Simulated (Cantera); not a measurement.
Dilute partial oxidation

An isothermal, constant-pressure homogeneous reactor starts with CH2O : O2 : N2 : H2 = 0.0021 : 0.03 : 1 : 0.065 (molar parts), at 1525 K and 0.500 bar.

Computed with Cantera and GRI-Mech 3.0 (53 species, 325 reactions). The temperature is held fixed by assumption; the heat of reaction is taken as removed at once.

```tsv
t (s)	x CH2O	x O2	x CO2	x CH4	x H2O2
1.00e-5	0.00191	0.0273	<1e-12	<1e-12	8.80e-9
2.82e-5	0.00191	0.0273	4.91e-11	<1e-12	6.17e-8
7.93e-5	0.00179	0.0273	2.65e-8	5.90e-11	1.20e-6
0.000223	1.12e-11	0.00620	0.000371	<1e-12	1.97e-7
0.000629	6.43e-12	0.00427	0.00102	<1e-12	1.77e-7
0.00177	4.19e-12	0.00205	0.00124	<1e-12	1.23e-7
0.00499	2.43e-12	0.000569	0.00137	<1e-12	5.60e-8
0.0140	1.53e-12	8.19e-5	0.00141	<1e-12	1.44e-8
0.0395	1.17e-12	8.34e-6	0.00141	<1e-12	2.21e-9
0.111	1.04e-12	8.26e-7	0.00141	<1e-12	2.60e-10
0.313	1.00e-12	7.94e-8	0.00141	<1e-12	2.63e-11
0.883	<1e-12	7.92e-9	0.00141	<1e-12	2.66e-12
2.49	<1e-12	1.41e-9	0.00141	<1e-12	<1e-12
7.00	<1e-12	8.35e-10	0.00141	<1e-12	<1e-12
```
x: mole fraction; the columns are a selection and need not sum to one.

Equilibrium at this temperature and pressure: CH2O <1e-12, O2 6.47e-10, CO2 0.00141, CH4 <1e-12, H2O2 <1e-12 (gas phase only).
